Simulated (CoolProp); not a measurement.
The fluid at 559.1 K and 0.216 MPa expands adiabatically to 0.143 MPa with isentropic efficiency 0.85. The same conditions are run with several fluids, on thermodynamics alone (safety and materials aside).

Model: reference Helmholtz-energy equation of state of each fluid (o-xylene: Zhou 2012; propane: Lemmon 2009; n-dodecane: Lemmon 2004; n-hexane: Thol 2019; water: Wagner 2002), in CoolProp.

```json
[
 {"fluid": "o-xylene", "work (kJ/kg)": "14.8", "final temperature (K)": "?", "final density (kg/m³)": "?"},
 {"fluid": "propane", "work (kJ/kg)": "36.3", "final temperature (K)": "545.7", "final density (kg/m³)": "1.39"},
 {"fluid": "n-dodecane", "work (kJ/kg)": "8.78", "final temperature (K)": "554.6", "final density (kg/m³)": "?"},
 {"fluid": "n-hexane", "work (kJ/kg)": "18.5", "final temperature (K)": "551.9", "final density (kg/m³)": "2.72"},
 {"fluid": "water", "work (kJ/kg)": "?", "final temperature (K)": "?", "final density (kg/m³)": "0.604"}
]
```

### Question
Fill in the missing entries.

### Answer

- o-xylene, final temperature (K): 551.4
- o-xylene, final density (kg/m³): 3.39
- n-dodecane, final density (kg/m³): 5.64
- water, work (kJ/kg): 85.8
- water, final temperature (K): 515.3
